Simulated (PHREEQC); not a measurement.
Part of a PHREEQC output (ion-association model, phreeqc.dat) (species under 1e-09 mol/kgw left out):

```
Initial solution 1.

-----------------------------Solution composition------------------------------

	Elements           Molality       Moles

	F                 1.500e-02   1.500e-02
	K                 1.710e-04   1.710e-04
	N(-3)             5.000e-03   5.000e-03
	Na                2.000e-02   2.000e-02
	P                 5.700e-05   5.700e-05
	Si                2.500e-03   2.500e-03

----------------------------Description of solution----------------------------

                                       pH  =  11.348      Charge balance
                                       pe  =   4.000
    Specific Conductance (µS/cm,  25°C)  = 2130
                        Density (g/cm³)  =   0.99802
                               Volume (L)  =   1.00311
                        Activity of water  =   0.999
                 Ionic strength (mol/kgw)  =   2.022e-02
                       Mass of water (kg)  =   1.000e+00
                 Total alkalinity (eq/kg)  =   1.011e-02
                       Temperature (°C)  =  25.00
                  Electrical balance (eq)  =   2.118e-16
 Percent error, 100*(Cat-|An|)/(Cat+|An|)  =   0.00
                               Iterations  =   8
                                  Total H  = 1.110376e+02
                                  Total O  = 5.551905e+01

----------------------------Distribution of species----------------------------

                                               Log       Log       Log    mole V
   Species          Molality    Activity  Molality  Activity     Gamma  cm³/mol

   OH-             2.602e-03   2.254e-03    -2.585    -2.647    -0.062     -3.98
   H2O             5.551e+01   9.992e-01     1.744    -0.000     0.000     18.07
F             1.500e-02
   F-              1.487e-02   1.288e-02    -1.828    -1.890    -0.062     -1.21
   NaF             1.279e-04   1.285e-04    -3.893    -3.891     0.002      7.26
K             1.710e-04
   K+              1.710e-04   1.482e-04    -3.767    -3.829    -0.062      9.10
   KHPO4-          8.905e-09   7.793e-09    -8.050    -8.108    -0.058     38.24
N(-3)         5.000e-03
   NH3             4.954e-03   4.978e-03    -2.305    -2.303     0.002     24.42
   NH4+            4.551e-05   3.919e-05    -4.342    -4.407    -0.065     18.05
Na            2.000e-02
   Na+             1.987e-02   1.734e-02    -1.702    -1.761    -0.059     -1.32
   NaF             1.279e-04   1.285e-04    -3.893    -3.891     0.002      7.26
   NaHPO4-         1.041e-06   9.115e-07    -5.982    -6.040    -0.058     34.94
P             5.700e-05
   HPO4-2          4.634e-05   2.696e-05    -4.334    -4.569    -0.235      7.13
   PO4-3           9.611e-06   2.709e-06    -5.017    -5.567    -0.550    -22.32
   NaHPO4-         1.041e-06   9.115e-07    -5.982    -6.040    -0.058     34.94
   KHPO4-          8.905e-09   7.793e-09    -8.050    -8.108    -0.058     38.24
   H2PO4-          2.226e-09   1.948e-09    -8.652    -8.710    -0.058     33.33
Si            2.500e-03
   H3SiO4-         2.384e-03   2.071e-03    -2.623    -2.684    -0.061     28.08
   H4SiO4          6.272e-05   6.301e-05    -4.203    -4.201     0.002     52.08
   H2SiO4-2        5.352e-05   3.140e-05    -4.271    -4.503    -0.232     (0)

------------------------------Saturation indices-------------------------------

  Phase               SI** log IAP   log K(298 K,   1 atm)

  Chalcedony       -0.65     -4.20   -3.55  SiO2
  H2(g)           -30.75    -33.85   -3.10  H2
  H2O(g)           -1.50     -0.00    1.50  H2O
  NH3(g)           -4.10     -2.30    1.80  NH3
  O2(g)           -21.80    -24.69   -2.89  O2
  Quartz           -0.22     -4.20   -3.98  SiO2
  SiO2(a)          -1.49     -4.20   -2.71  SiO2

**For a gas, SI = log10(fugacity). Fugacity = pressure * phi / 1 atm.
  For ideal gases, phi = 1.
```

Problem. What share of the P does its main species hold, and what mean charge does dissolved P carry?

Solution. HPO4-2 holds 81 % of the P; over all its species the charge per P is -2.15.

This is a speciation only: nothing precipitates in the calculation. Species that the database lacks are ignored. SiF6-2 is the database's only silicon fluoride. Rows of some solids may be left out of the saturation table. The pe isn't typed and stays at its default of 4, so the indices of metals, sulfur and redox gases mean little. The printed conductance leaves out ions that have no diffusion coefficient in the database.
